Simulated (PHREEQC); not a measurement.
## Acid mine or pickling water: an equilibrium model

A made-up water analysis in mg/kgw, 30 °C, pH 3.73, pe 8.3:

```tsv
constituent	mg/kgw
Na	39.6
K	40.3
Ca	38.1
Mg	18.3
Cl	5.86
S(6) as SO4	309
Mn(2)	0.318
Cu(2)	0.0737
Ba	2.75
```

Valence states are taken as typed.

Model: ion-association model, wateq4f.dat, run in PHREEQC.

Each row changes one thing in this solution. Precipitation was switched off in this run.

```
case                                               ionic strength (mol/kgw)  SO4-2 (mol/kgw)  Ca+2 (mol/kgw)  Mg+2 (mol/kgw)  HSO4- (mol/kgw)  Ba+2 (mol/kgw)  SI of Gypsum (CaSO4:2H2O)  SI of Barite (BaSO4)
-------------------------------------------------  ------------------------  ---------------  --------------  --------------  ---------------  --------------  -------------------------  --------------------
as made                                                             0.00977          0.00276        0.000756        0.000566          4.12e-5         1.24e-5                      -1.45                 +2.08
temperature from 30 to 85 °C at the same typed pH                   0.00876          0.00243               …        0.000401         0.000151               …                      -1.37                 +1.66
Ba from 2.75 to 1.38 mg/kgw                                         0.00976          0.00276        0.000756        0.000566          4.13e-5               …                      -1.45                 +1.78
all concentrations times 4 at the same typed pH                      0.0343          0.00985         0.00247         0.00178                …         3.53e-5                      -0.61                 +2.85
```

**Question.** Some entries are withheld; supply them.

**Answer.** 
- temperature from 30 to 85 °C at the same typed pH, Ca+2 (mol/kgw): 0.000716
- temperature from 30 to 85 °C at the same typed pH, Ba+2 (mol/kgw): 1.32e-5
- Ba from 2.75 to 1.38 mg/kgw, Ba+2 (mol/kgw): 6.22e-6
- all concentrations times 4 at the same typed pH, HSO4- (mol/kgw): 0.000120

Some of these states are supersaturated (in Barite, for instance). Constants without temperature data keep their 25 °C values here.
